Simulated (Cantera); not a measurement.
**Equilibrium for carbon deposition, reforming and gasification: C2H6 + O2 + N2**

A closed system holds: 1 mol C2H6, 0.28 mol O2, 2.5 mol N2, at 1.00 bar.

These are equilibrium values from Cantera (NASA tables, ideal gas, pure condensed phases), not measurements of a reactor. Candidate condensed phases: C, C6H6, C7H8, C8H18, H2O; 136 gas species. Rates play no part.

| T (K) | x H2 | x N2 | x CO | x HCN | x H | x C2H2 (acetylene) | n C(graphite) |
|---|---|---|---|---|---|---|---|
| 1950 | 0.491 | 0.410 | 0.0924 | 0.00540 | 0.000803 | 0.000268 | 1.40 |
| 2000 | 0.490 | 0.409 | 0.0924 | 0.00660 | 0.00114 | 0.000377 | 1.39 |
| 2050 | 0.489 | 0.408 | 0.0923 | 0.00798 | 0.00159 | 0.000519 | 1.38 |
| 2100 | 0.487 | 0.407 | 0.0923 | 0.00955 | 0.00218 | 0.000704 | 1.37 |
| 2150 | 0.486 | 0.406 | 0.0923 | 0.0113 | 0.00294 | 0.000941 | 1.35 |
| 2200 | 0.484 | 0.405 | 0.0922 | 0.0133 | 0.00392 | 0.00124 | 1.34 |
| 2250 | 0.481 | 0.403 | 0.0922 | 0.0155 | 0.00515 | 0.00161 | 1.32 |
| 2300 | 0.478 | 0.401 | 0.0921 | 0.0180 | 0.00669 | 0.00207 | 1.29 |
| 2350 | 0.475 | 0.399 | 0.0920 | 0.0207 | 0.00859 | 0.00262 | 1.27 |
| 2400 | 0.470 | 0.397 | 0.0919 | 0.0236 | 0.0109 | 0.00328 | 1.24 |
| 2450 | 0.466 | 0.395 | 0.0918 | 0.0267 | 0.0137 | 0.00406 | 1.21 |
x: gas mole fraction; n: condensed amount in mol.

From 1950 K to 2450 K the condensed part is C(graphite). The main C-bearing gas is CO throughout. The share of C in condensed phases is highest at 1950 K (70.1 %) and lowest at 2450 K (60.4 %).
